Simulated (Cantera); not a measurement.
Source: NASA polynomial tables (part measured, part estimated), evaluated in Cantera. Values are per mole of reaction as written; species without (g) are pure solids or liquids, kept so even where they would boil at 1 bar. TiO: taken at fixed stoichiometry.

Q: Between 300 and 2148 K, where is each reaction favourable under standard conditions?
- NO(g) + Ti ⇌ N(g) + TiO
- 3 Ti4O7 + N2(g) ⇌ 4 Ti3O5 + N2O(g)

A: 
- NO(g) + Ti ⇌ N(g) + TiO: ΔG° is -145 kJ at 300 K and -76 kJ at 2148 K; it stays negative (K > 1). ΔH° is -106 kJ and ΔS° -14 J/K at 2148 K.
- 3 Ti4O7 + N2(g) ⇌ 4 Ti3O5 + N2O(g): ΔG° is 474 kJ at 300 K and 422 kJ at 2148 K; it stays positive (K < 1). ΔH° is 532 kJ and ΔS° 51 J/K at 2148 K.
